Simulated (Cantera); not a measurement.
## Reactions in the system H-O-Zr

Source: NASA polynomial tables (part measured, part estimated), evaluated in Cantera. Values are per mole of reaction as written; species without (g) are pure solids or liquids, kept so even where they would boil at 1 bar.

ZrO2(g) + H2(g) → H2O2(g) + Zr

```
T (K)  ΔH° (kJ)  ΔS° (J/K)  ΔG° (kJ)  log10 K  condensed phases
-----  --------  ---------  --------  -------  ----------------
300       149.9     -131.1     189.2   -32.94             Zr(α)
1675      159.2     -125.9     370.0   -11.54             Zr(β)
1725      159.8     -125.5     376.3   -11.39             Zr(β)
1775      160.4     -125.1     382.5   -11.26             Zr(β)
1825      161.1     -124.8     388.8   -11.13             Zr(β)
1875      161.8     -124.4     395.0   -11.00             Zr(β)
1925      162.6     -124.0     401.2   -10.89             Zr(β)
1975      163.3     -123.6     407.4   -10.78             Zr(β)
2025      164.2     -123.2     413.6   -10.67             Zr(β)
```
